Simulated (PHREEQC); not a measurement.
Part of a PHREEQC output (ion-association model, wateq4f.dat) (species under 1e-09 mol/kgw left out):

```
Initial solution 1.

-----------------------------Solution composition------------------------------

	Elements           Molality       Moles

	F                 7.480e-02   7.480e-02
	N(-3)             2.000e-02   2.000e-02
	Si                5.800e-03   5.800e-03

----------------------------Description of solution----------------------------

                                       pH  =   2.693      Charge balance
                                       pe  =   4.000
                        Activity of water  =   0.999
                 Ionic strength (mol/kgw)  =   2.812e-02
                       Mass of water (kg)  =   1.000e+00
                 Total alkalinity (eq/kg)  =  -5.480e-02
                       Temperature (°C)  =  25.00
                  Electrical balance (eq)  =  -6.096e-13
 Percent error, 100*(Cat-|An|)/(Cat+|An|)  =  -0.00
                               Iterations  =  14
                                  Total H  = 1.111240e+02
                                  Total O  = 5.550622e+01

----------------------------Distribution of species----------------------------

                                               Log       Log       Log    mole V
   Species          Molality    Activity  Molality  Activity     Gamma  cm³/mol

   H+              2.315e-03   2.029e-03    -2.635    -2.693    -0.057      0.00
   H2O             5.551e+01   9.989e-01     1.744    -0.000     0.000     18.07
F             7.480e-02
   HF              2.505e-02   2.521e-02    -1.601    -1.598     0.003     (0)
   F-              9.770e-03   8.283e-03    -2.010    -2.082    -0.072     (0)
   SiF6-2          5.800e-03   3.128e-03    -2.237    -2.505    -0.268     (0)
   H2F2            1.646e-03   1.656e-03    -2.784    -2.781     0.003     (0)
   HF2-            9.451e-04   8.013e-04    -3.025    -3.096    -0.072     (0)
N(-3)         2.000e-02
   NH4+            2.000e-02   1.706e-02    -1.699    -1.768    -0.069     (0)
   NH3             4.792e-09   4.792e-09    -8.320    -8.320     0.000     (0)
Si            5.800e-03
   SiF6-2          5.800e-03   3.128e-03    -2.237    -2.505    -0.268     (0)

------------------------------Saturation indices-------------------------------

  Phase               SI** log IAP   log K(298 K,   1 atm)

  Chalcedony       -5.87     -9.42   -3.55  SiO2
  Cristobalite     -5.84     -9.42   -3.59  SiO2
  H2(g)           -13.39    -16.54   -3.15  H2
  H2O(g)           -1.51     -0.00    1.51  H2O
  NH3(g)          -10.09     -8.32    1.77  NH3
  O2(g)           -56.42    -59.31   -2.89  O2
  Quartz           -5.44     -9.42   -3.98  SiO2
  Silicagel        -6.41     -9.42   -3.02  SiO2
  SiO2(a)          -6.71     -9.42   -2.71  SiO2

**For a gas, SI = log10(fugacity). Fugacity = pressure * phi / 1 atm.
  For ideal gases, phi = 1.
```

Question: What share of the F does its main species hold, and what mean charge does dissolved F carry?

Answer: SiF6-2 holds 47 % of the F; over all its species the charge per F is -0.30.

This is a speciation only: nothing precipitates in the calculation. Complexes and solids missing from the database can't appear. SiF6-2 is the database's only silicon fluoride. Rows of some solids may be left out of the saturation table. The pe isn't typed and stays at its default of 4, so the indices of metals, sulfur and redox gases mean little.
